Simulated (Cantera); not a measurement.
A perfectly stirred reactor is fed with C2H4 : O2 : N2 = 0.013 : 0.02 : 1 (molar parts), at 750 Torr; it is held at 1425 K, and followed from long to short residence time.

Model: GRI-Mech 3.0 (53 species, 325 reactions), integrated in Cantera. GRI-Mech 3.0 was tuned for natural gas; its chemistry of ethylene as a main component is partial and can be far from experiment. The temperature is held fixed by assumption; the heat of reaction is taken as removed at once.

Problem. What does this change do: pressure from 750 Torr to 1500 Torr?

Solution. 
| quantity | before | after |
|---|---|---|
| x(C2H4) at τ = 11.0 s | 4.54e-5 | 5.71e-5 |
| x(O2) at τ = 11.0 s | 0.000101 | 9.79e-5 |
| x(CH4) at τ = 11.0 s | 0.000736 | 0.000968 |
| x(N2O) at τ = 11.0 s | 2.00e-10 | 2.98e-10 |
| x(C2H2) at τ = 11.0 s | 0.00246 | 0.00237 |
| x(C2H4) at τ = 0.120 s | 0.000257 | 0.000294 |
| x(O2) at τ = 0.120 s | 0.000731 | 0.000734 |
| x(CH4) at τ = 0.120 s | 0.000463 | 0.000600 |
| x(N2O) at τ = 0.120 s | 2.23e-9 | 3.22e-9 |
| x(C2H2) at τ = 0.120 s | 0.00250 | 0.00246 |

Problem. What does this change do: N2 1 to 0.41 parts?

Solution. 
```tsv
quantity	before	after
x(C2H4) at τ = 11.0 s	4.54e-5	0.000126
x(O2) at τ = 11.0 s	0.000101	0.000164
x(CH4) at τ = 11.0 s	0.000736	0.00192
x(N2O) at τ = 11.0 s	2.00e-10	1.98e-10
x(C2H2) at τ = 11.0 s	0.00246	0.00514
x(C2H4) at τ = 0.120 s	0.000257	0.000570
x(O2) at τ = 0.120 s	0.000731	0.00131
x(CH4) at τ = 0.120 s	0.000463	0.00137
x(N2O) at τ = 0.120 s	2.23e-9	1.62e-9
x(C2H2) at τ = 0.120 s	0.00250	0.00523
```
